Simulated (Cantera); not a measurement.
A closed system holds: 1 mol CHF₃, 2.4 mol H₂, 0.64 mol F₂, at 2048.15 K and 4.90 Pa.

These are equilibrium values from Cantera (NASA tables, ideal gas, pure condensed phases), not measurements of a reactor. Candidate condensed phases: C, C₆H₆, C₇H₈, C₈H₁₈; 95 gas species. Equilibrium is a limit: real reactors are often held back by kinetics, nucleation or transport.

Base state: HF 0.807, H 0.0983, H₂ 0.0943, F 0.000419, C₂H₂ (acetylene) 9.89e-5 (mole fractions); condensed: C(graphite).

Problem. What changes in the equilibrium state with this change: 0.22 mol HCl added?

Solution. 
| species | before | after |
|---|---|---|
| HF | 0.807 | 0.766 |
| H | 0.0983 | 0.0989 |
| H₂ | 0.0943 | 0.0953 |
| HCl | 0 | 0.0223 |
| Cl | 0 | 0.0171 |
| F | 0.000419 | 0.000395 |
| C₂H₂ (acetylene) | 9.89e-5 | 0.000100 |
| C(graphite), mol | 0.999 | 0.999 |
